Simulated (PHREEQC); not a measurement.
PHREEQC input (ion-association model, phreeqc.dat):

```
SOLUTION_MASTER_SPECIES
  Tma  Tma+  0  Tma  74.145  # tetramethylammonium, taken as a free cation
SOLUTION_SPECIES
  Tma+ = Tma+
    -log_k 0
    -gamma 4.0 0
SOLUTION 1
  temp 25
  units mmol/kgw
  pH 7 charge
  F 193.4
  Tma 1.4
  Si 32
  N(-3) 64
  P 2.2
END
```

Output:

```
Initial solution 1.

-----------------------------Solution composition------------------------------

	Elements           Molality       Moles

	F                 1.934e-01   1.934e-01
	N(-3)             6.400e-02   6.400e-02
	P                 2.200e-03   2.200e-03
	Si                3.200e-02   3.200e-02
	Tma               1.400e-03   1.400e-03

----------------------------Description of solution----------------------------

                                       pH  =   2.927      Charge balance
                                       pe  =   4.000
    Specific Conductance (µS/cm,  25°C)  = 4525
                        Density (g/cm³)  =   1.00044
                               Volume (L)  =   1.00564
                        Activity of water  =   0.998
                 Ionic strength (mol/kgw)  =   9.834e-02
                       Mass of water (kg)  =   1.000e+00
                 Total alkalinity (eq/kg)  =  -1.302e-01
                       Temperature (°C)  =  25.00
                  Electrical balance (eq)  =   1.283e-13
 Percent error, 100*(Cat-|An|)/(Cat+|An|)  =   0.00
                               Iterations  =  19
                                  Total H  = 1.112790e+02
                                  Total O  = 5.551698e+01

----------------------------Distribution of species----------------------------

                                               Log       Log       Log    mole V
   Species          Molality    Activity  Molality  Activity     Gamma  cm³/mol

   H+              1.431e-03   1.182e-03    -2.844    -2.927    -0.083      0.00
   OH-             1.120e-11   8.547e-12   -10.951   -11.068    -0.118     -3.74
   H2O             5.551e+01   9.982e-01     1.744    -0.001     0.000     18.07
F             1.934e-01
   SiF6-2          3.151e-02   1.192e-02    -1.502    -1.924    -0.422     43.64
   HF              2.451e-03   2.507e-03    -2.611    -2.601     0.010     12.50
   F-              1.853e-03   1.414e-03    -2.732    -2.850    -0.118     -1.05
   HF2-            1.739e-05   1.360e-05    -4.760    -4.866    -0.107     22.33
H(0)          1.934e-17
   H2              9.671e-18   9.893e-18   -17.015   -17.005     0.010     28.61
N(-3)         6.400e-02
   NH4+            6.400e-02   4.775e-02    -1.194    -1.321    -0.127     18.17
   NH3             2.251e-08   2.302e-08    -7.648    -7.638     0.010     24.42
O(0)          0.000e+00
   O2              0.000e+00   0.000e+00   -58.382   -58.372     0.010     30.40
P             2.200e-03
   H2PO4-          1.939e-03   1.531e-03    -2.712    -2.815    -0.103     33.58
   H3PO4           2.604e-04   2.664e-04    -3.584    -3.574     0.010     47.41
   HPO4-2          2.126e-07   8.039e-08    -6.673    -7.095    -0.422      7.77
   PO4-3           3.206e-16   3.066e-17   -15.494   -16.513    -1.019    -20.94
Si            3.200e-02
   SiF6-2          3.151e-02   1.192e-02    -1.502    -1.924    -0.422     43.64
   H4SiO4          4.898e-04   5.010e-04    -3.310    -3.300     0.010     52.08
   H3SiO4-         8.112e-11   6.249e-11   -10.091   -10.204    -0.113     28.24
   H2SiO4-2        9.267e-21   3.596e-21   -20.033   -20.444    -0.411     (0)
Tma           1.400e-03
   Tma+            1.400e-03   1.079e-03    -2.854    -2.967    -0.113     (0)

------------------------------Saturation indices-------------------------------

  Phase               SI** log IAP   log K(298 K,   1 atm)

  Chalcedony        0.25     -3.30   -3.55  SiO2
  H2(g)           -13.90    -17.00   -3.10  H2
  H2O(g)           -1.50     -0.00    1.50  H2O
  NH3(g)           -9.43     -7.64    1.80  NH3
  O2(g)           -55.48    -58.37   -2.89  O2
  Quartz            0.68     -3.30   -3.98  SiO2
  SiO2(a)          -0.59     -3.30   -2.71  SiO2

**For a gas, SI = log10(fugacity). Fugacity = pressure * phi / 1 atm.
  For ideal gases, phi = 1.
```

This is a speciation only: nothing precipitates in the calculation. Saturation is exceeded, for instance for Quartz (slow to form), Chalcedony (slow to form); the values hold only as long as no solid forms. (CH3)4N+ isn't in the database: it is added as a free cation with an ion size of 4 Å. SiF6-2 is the database's only silicon fluoride. Rows of some solids may be left out of the saturation table. The pe isn't typed and stays at its default of 4, so the indices of metals, sulfur and redox gases mean little. The printed conductance leaves out ions that have no diffusion coefficient in the database.
